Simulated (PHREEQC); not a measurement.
Part of a PHREEQC output (ion-association model, wateq4f.dat) (species under 1e-09 mol/kgw left out):

```
Initial solution 1.

-----------------------------Solution composition------------------------------

	Elements           Molality       Moles

	F                 1.254e-02   1.254e-02
	N(-3)             2.400e-03   2.400e-03
	P                 9.200e-02   9.200e-02
	Si                1.200e-03   1.200e-03
	Tma               2.400e-04   2.400e-04

----------------------------Description of solution----------------------------

                                       pH  =   1.666      Charge balance
                                       pe  =   4.000
                        Activity of water  =   0.998
                 Ionic strength (mol/kgw)  =   2.838e-02
                       Mass of water (kg)  =   1.000e+00
                 Total alkalinity (eq/kg)  =  -1.019e-01
                       Temperature (°C)  =  25.00
                  Electrical balance (eq)  =  -5.980e-14
 Percent error, 100*(Cat-|An|)/(Cat+|An|)  =  -0.00
                               Iterations  =  12
                                  Total H  = 1.113038e+02
                                  Total O  = 5.587453e+01

----------------------------Distribution of species----------------------------

                                               Log       Log       Log    mole V
   Species          Molality    Activity  Molality  Activity     Gamma  cm³/mol

   H+              2.461e-02   2.157e-02    -1.609    -1.666    -0.057      0.00
   H2O             5.551e+01   9.979e-01     1.744    -0.001     0.000     18.07
F             1.254e-02
   HF              5.440e-03   5.476e-03    -2.264    -2.262     0.003     (0)
   SiF6-2          1.123e-03   6.041e-04    -2.950    -3.219    -0.269     (0)
   F-              1.998e-04   1.693e-04    -3.699    -3.771    -0.072     (0)
   H2F2            7.762e-05   7.813e-05    -4.110    -4.107     0.003     (0)
   HF2-            4.197e-06   3.556e-06    -5.377    -5.449    -0.072     (0)
N(-3)         2.400e-03
   NH4+            2.400e-03   2.047e-03    -2.620    -2.689    -0.069     (0)
P             9.200e-02
   H3PO4           6.720e-02   6.764e-02    -1.173    -1.170     0.003     (0)
   H2PO4-          2.480e-02   2.130e-02    -1.605    -1.672    -0.066     (0)
   HPO4-2          1.140e-07   6.131e-08    -6.943    -7.212    -0.269     (0)
Si            1.200e-03
   SiF6-2          1.123e-03   6.041e-04    -2.950    -3.219    -0.269     (0)
   H4SiO4          7.722e-05   7.772e-05    -4.112    -4.109     0.003     (0)
Tma           2.400e-04
   Tma+            2.400e-04   2.041e-04    -3.620    -3.690    -0.070     (0)

------------------------------Saturation indices-------------------------------

  Phase               SI** log IAP   log K(298 K,   1 atm)

  Chalcedony       -0.56     -4.11   -3.55  SiO2
  Cristobalite     -0.52     -4.11   -3.59  SiO2
  H2(g)           -11.33    -14.48   -3.15  H2
  H2O(g)           -1.51     -0.00    1.51  H2O
  NH3(g)          -12.04    -10.27    1.77  NH3
  O2(g)           -60.52    -63.42   -2.89  O2
  Quartz           -0.13     -4.11   -3.98  SiO2
  Silicagel        -1.09     -4.11   -3.02  SiO2
  SiO2(a)          -1.40     -4.11   -2.71  SiO2

**For a gas, SI = log10(fugacity). Fugacity = pressure * phi / 1 atm.
  For ideal gases, phi = 1.
```

Q: What share of the F does its main species hold, and what mean charge does dissolved F carry?

A: SiF6-2 holds 54 % of the F; over all its species the charge per F is -0.20.

Precipitation was switched off in this run. (CH3)4N+ isn't in the database: it is added as a free cation with an ion size of 4 Å. H3PO4, which wateq4f.dat lacks, is added to it with the constant of phreeqc.dat. SiF6-2 is the database's only silicon fluoride. Rows of some solids may be left out of the saturation table. The pe isn't typed and stays at its default of 4, so the indices of metals, sulfur and redox gases mean little.
